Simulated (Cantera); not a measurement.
A Cantera script and its output.

```python
import numpy as np
import cantera as ct

gas = ct.Solution("gri30.yaml")


def delay(T, t_max=10):
    gas.TPX = T, 1000000, {'C2H4': 1, 'O2': 1.76, 'N2': 6.64}
    reactor = ct.IdealGasReactor(gas, clone=False)
    net = ct.ReactorNet([reactor])
    net.rtol, net.atol = 1e-8, 1e-16
    while net.time < t_max:
        t_old, T_old = net.time, reactor.T
        net.step()
        if reactor.T > T + 400:  # ignition: a rise of 400 K
            return t_old + (T + 400 - T_old) / (reactor.T - T_old) * (net.time - t_old)
    return np.nan


taus = []
for T in [1000, 1075, 1150, 1225, 1300, 1375, 1450]:
    taus.append(delay(T))
    print(f"T0 = {T:6g} K   tau = {taus[-1]:.4e} s")
```

Result:

```
T0 =   1000 K   tau = 7.4193e-02 s
T0 =   1075 K   tau = 1.7528e-02 s
T0 =   1150 K   tau = 3.2436e-03 s
T0 =   1225 K   tau = 5.0500e-04 s
T0 =   1300 K   tau = 9.1487e-05 s
T0 =   1375 K   tau = 2.1804e-05 s
T0 =   1450 K   tau = 7.6599e-06 s
```

Model: GRI-Mech 3.0 (53 species, 325 reactions), integrated in Cantera. GRI-Mech 3.0 was tuned for natural gas; its chemistry of ethylene as a main component is partial and can be far from experiment.
